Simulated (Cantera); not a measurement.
Predominance diagram of Li at 950 K against the partial pressures of N₂ and Cl₂ (log10, bar). Standard-state values (1 bar) from the NASA 1993 polynomials, evaluated with Cantera. Candidates: Li(l), LiCl(l), Li₃N(s). Only these pure phases compete in this equilibrium. 

```
log p(Cl₂) \ log p(N₂)
        columns: -13, -12.4, -11.7, -11, -10.4, -9.8, -9.1, -8.4, -7.8, -7.2, -6.5, -5.8, -5.2, -4.5, -3.9, -3.2, -2.6, -1.9, -1.3, -0.7, 0
      1  A A A A A A A A A A A A A A A A A A A A A
   -4.2  A A A A A A A A A A A A A A A A A A A A A
   -9.4  A A A A A A A A A A A A A A A A A A A A A
  -14.7  A A A A A A A A A A A A A A A A A A A A A
  -19.9  A A A A A A A A A A A A A A A A A A A A A
  -25.1  A A A A A A A A A A A A A A A A A A A A A
  -30.3  A A A A A A A A A A A A A A A A A A A A A
  -35.6  A A A A A A A A A A A A A A A A A A B B B
  -40.8  C C C C C C C C C C C C C C B B B B B B B
    -46  C C C C C C C C C C C C C C B B B B B B B
```

A: LiCl(l); B: Li₃N(s); C: Li(l).
